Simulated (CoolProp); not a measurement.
Vapour-liquid equilibrium of R134a (1) + CF3OCH3 (HFE-143m) (2) at 38.75 °C; x and y are mole fractions of (1).

Values from CoolProp's multi-fluid Helmholtz-energy mixture model, Tillner-Roth 1994 and Akasaka 2012; pair parameters Bell 2016.

Q: Give the bubble pressure and the first vapour's composition at x = 0.35, 0.55, 0.85. Is there an azeotrope?

A: x = 0.35: 903.6 kPa, y = 0.380; x = 0.55: 932.0 kPa, y = 0.577; x = 0.85: 967.7 kPa, y = 0.861. No azeotrope shows between x = 0.05 and 0.95.

The pair parameters rest on a limited set of measurements; away from them the model extrapolates.
